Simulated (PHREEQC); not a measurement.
A solution holds 0.0007 mol/kgw PbCl2, 0.037 mol/kgw NaNO3 and 0.0031 mol/kgw Cu(NO3)2, at 25 °C. Closed to the air; pH follows from the charge balance.

The numbers come from PHREEQC with the ion-association model, wateq4f.dat.

Each row changes one thing in this solution. Precipitation was switched off in this run.

```
case                                               pH  Pb+2 (mol/kgw)  PbNO3+ (mol/kgw)  PbCl+ (mol/kgw)  PbOH+ (mol/kgw)  PbCl2 (mol/kgw)  SI of Pb(OH)2 (Pb(OH)2)  SI of Cotunnite (PbCl2)
-----------------------------------------------  ----  --------------  ----------------  ---------------  ---------------  ---------------  -----------------------  -----------------------
as made                                          5.08        0.000533          0.000153          1.33e-5          6.89e-7          1.94e-8                    -1.61                    -4.74
0.036 mol/kgw CaCl2 added                        5.15        0.000320           6.38e-5         0.000296       (withheld)          1.83e-5                    -1.82                    -1.75
Cu(NO3)2 replaced by AgNO3 at the same molality  5.63        0.000542          0.000152          3.76e-6          2.62e-6          1.48e-9                    -0.47                    -5.86
Cu(NO3)2 from 0.0031 to 0.0062 mol/kgw           4.90        0.000524          0.000163       (withheld)       (withheld)          1.75e-8                    -1.98                    -4.78
NaNO3 from 0.037 to 0.0407 mol/kgw               5.08        0.000526          0.000161          1.29e-5          6.74e-7          1.85e-8                    -1.62                    -4.76
diluted 2-fold with water                        5.22        0.000294           5.11e-5       (withheld)          6.10e-7          3.59e-9               (withheld)                    -5.47
Cu(NO3)2 replaced by HNO3 at the same molality   2.57        0.000537          0.000149          1.40e-5          2.25e-9          2.09e-8                    -6.60                    -4.71
```

### Question
What belongs in the gaps?

### Answer

- 0.036 mol/kgw CaCl2 added, PbOH+ (mol/kgw): 3.85e-7
- Cu(NO3)2 from 0.0031 to 0.0062 mol/kgw, PbCl+ (mol/kgw): 1.24e-5
- Cu(NO3)2 from 0.0031 to 0.0062 mol/kgw, PbOH+ (mol/kgw): 4.40e-7
- diluted 2-fold with water, PbCl+ (mol/kgw): 4.45e-6
- diluted 2-fold with water, SI of Pb(OH)2 (Pb(OH)2): -1.50

Some of these states are supersaturated (in Atacamite, Cerargyrite, for instance).
